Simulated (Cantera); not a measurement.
# Adiabatic ignition

An adiabatic, constant-volume homogeneous reactor starts with C2H4 : O2 : N2 = 1 : 3.66 : 13.8 (molar parts), at 1750 K and 15.8 atm.

Detailed kinetics in Cantera: GRI-Mech 3.0 (53 species, 325 reactions). GRI-Mech 3.0 was tuned for natural gas; its chemistry of ethylene as a main component is partial and can be far from experiment. The pressure lies above the range GRI-Mech 3.0 was tuned for (to about 10 atm). Above 3000 K some thermodynamic fits are extrapolated.

```json
[
 {"t (s)": "6.00e-6", "T (K)": "3266", "P (bar)": "31.1", "x C2H4": "<1e-12", "x O2": "0.0453", "x HO2": "4.48e-5", "x C2H6": "<1e-12", "x C2H": "<1e-12", "x CH3": "<1e-12"},
 {"t (s)": "2.28e-5", "T (K)": "3245", "P (bar)": "30.9", "x C2H4": "<1e-12", "x O2": "0.0397", "x HO2": "3.94e-5", "x C2H6": "<1e-12", "x C2H": "<1e-12", "x CH3": "<1e-12"},
 {"t (s)": "8.68e-5", "T (K)": "3239", "P (bar)": "30.8", "x C2H4": "<1e-12", "x O2": "0.0381", "x HO2": "3.79e-5", "x C2H6": "<1e-12", "x C2H": "<1e-12", "x CH3": "<1e-12"},
 {"t (s)": "0.000330", "T (K)": "3239", "P (bar)": "30.8", "x C2H4": "<1e-12", "x O2": "0.0381", "x HO2": "3.79e-5", "x C2H6": "<1e-12", "x C2H": "<1e-12", "x CH3": "<1e-12"},
 {"t (s)": "0.00126", "T (K)": "3239", "P (bar)": "30.8", "x C2H4": "<1e-12", "x O2": "0.0381", "x HO2": "3.79e-5", "x C2H6": "<1e-12", "x C2H": "<1e-12", "x CH3": "<1e-12"},
 {"t (s)": "0.00478", "T (K)": "3239", "P (bar)": "30.8", "x C2H4": "<1e-12", "x O2": "0.0381", "x HO2": "3.79e-5", "x C2H6": "<1e-12", "x C2H": "<1e-12", "x CH3": "<1e-12"},
 {"t (s)": "0.0182", "T (K)": "3239", "P (bar)": "30.8", "x C2H4": "<1e-12", "x O2": "0.0381", "x HO2": "3.79e-5", "x C2H6": "<1e-12", "x C2H": "<1e-12", "x CH3": "<1e-12"},
 {"t (s)": "0.0691", "T (K)": "3239", "P (bar)": "30.8", "x C2H4": "<1e-12", "x O2": "0.0381", "x HO2": "3.79e-5", "x C2H6": "<1e-12", "x C2H": "<1e-12", "x CH3": "<1e-12"},
 {"t (s)": "0.263", "T (K)": "3239", "P (bar)": "30.8", "x C2H4": "<1e-12", "x O2": "0.0381", "x HO2": "3.79e-5", "x C2H6": "<1e-12", "x C2H": "<1e-12", "x CH3": "<1e-12"},
 {"t (s)": "1.00", "T (K)": "3239", "P (bar)": "30.8", "x C2H4": "<1e-12", "x O2": "0.0381", "x HO2": "3.79e-5", "x C2H6": "<1e-12", "x C2H": "<1e-12", "x CH3": "<1e-12"}
]
```
x: mole fraction; the columns are a selection and need not sum to one.

| Property | Result |
|---|---|
| time of steepest temperature rise | 1.23 µs |
| temperature at 1.00 s | 3239 K |
| equilibrium temperature | 3239 K |
| x(C2H4) at 1.00 s | <1e-12 (gas-phase equilibrium <1e-12) |
| x(O2) at 1.00 s | 0.0381 (gas-phase equilibrium 0.0381) |
| x(HO2) at 1.00 s | 3.79e-5 (gas-phase equilibrium 3.79e-5) |
